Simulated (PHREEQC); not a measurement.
Predominance of As at 25 °C: total As 3e-05 mol/kgw, Br 0.07, in an inert sodium salt; pH is set by adding NaOH or an inert acid, and the ionic strength runs from 0.21 to 0.36 mol/kgw over the map. No CO2 enters from the air. The second axis is pe, inside the stability field of water, with full redox equilibrium. Only these solids could form: Arsenolite, As_native.  Each point names the form that holds most of the As.

All values are PHREEQC results (ion-association model, wateq4f.dat), not measurements.

Q: Which form predominates at each of these points? (1) pH 5, pe 6 (Eh 0.35 V); (2) pH 13, pe 2 (Eh 0.12 V); (3) pH 5, pe 1 (Eh 0.06 V); (4) pH 13, pe -2 (Eh -0.12 V).

A: (1) H2AsO4-; (2) AsO4-3; (3) H3AsO3 (aq); (4) AsO4-3.

Phases and species missing from the database can't appear, and slow reactions may keep a real system off this map.  Bromine and chlorine redox is not in the database.
